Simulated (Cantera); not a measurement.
Dilute partial oxidation

A perfectly stirred reactor is fed with 1.57 % C2H6, 0.451 % O2, 98.0 % N2, equivalence ratio 12, at 15.0 bar; it is held at 1450 K, and followed from long to short residence time.

Computed with Cantera and GRI-Mech 3.0 (53 species, 325 reactions). GRI-Mech 3.0 stops at C3 and has no aromatics, soot or wall deposition, so with more carbon than oxygen in the feed, carbon stays in small species such as C2H2 where larger ones or solid carbon would form. The pressure lies above the range GRI-Mech 3.0 was tuned for (to about 10 atm).

| τ (s) | x C2H6 | x O2 | x NO | x O | x C2H | x CO | x CH3 |
|---|---|---|---|---|---|---|---|
| 27 | 5.92e-6 | 1.97e-6 | 3.85e-12 | 3.57e-12 | 1.77e-10 | 0.00658 | 2.27e-6 |
| 6.6 | 8.88e-6 | 7.62e-6 | 1.44e-11 | 1.44e-11 | 2.06e-10 | 0.00572 | 2.72e-6 |
| 1.6 | 1.94e-5 | 2.62e-5 | 5.73e-11 | 5.95e-11 | 2.60e-10 | 0.00531 | 3.86e-6 |
| 0.41 | 4.65e-5 | 6.68e-5 | 1.86e-10 | 2.27e-10 | 3.86e-10 | 0.00520 | 5.72e-6 |
| 0.10 | 0.000110 | 0.000141 | 4.94e-10 | 8.76e-10 | 6.65e-10 | 0.00520 | 8.50e-6 |
| 0.025 | 0.000248 | 0.000269 | 1.08e-9 | 3.25e-9 | 1.17e-9 | 0.00513 | 1.27e-5 |
| 0.0062 | 0.000576 | 0.000503 | 2.08e-9 | 1.20e-8 | 1.93e-9 | 0.00486 | 1.97e-5 |
| 0.0015 | 0.00142 | 0.000951 | 3.48e-9 | 4.38e-8 | 2.80e-9 | 0.00416 | 3.22e-5 |
| 0.00038 | 0.00345 | 0.00182 | 4.03e-9 | 1.28e-7 | 3.03e-9 | 0.00277 | 5.17e-5 |
x: mole fraction; the columns are a selection and need not sum to one.
